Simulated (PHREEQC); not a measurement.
0.028 g of hydrous ferric oxide (600 m²/g; 0.2 weak and 0.005 strong sites per Fe, Dzombak-Morel constants, diffuse double layer) in 1 kg of water with 0.01 mol/kgw of an inert sodium salt and 3.4e-05 mol/kgw CdCl2, at 25 °C; the pH is set by adding NaOH or the inert anion's acid. O2 is buffered at 0.21 atm. CO2 from the air is kept out. No solid was allowed to form.

The series has 17 steps of pH, from 3 to 9.

Computed with PHREEQC (ion-association model, wateq4f.dat).

Problem. Near which pH is half of the Cd sorbed, and on which side is more sorbed?

Solution. Near pH 8.1, with more sorbed at higher pH.

The oxide is taken as insoluble; below pH 4 it would dissolve.
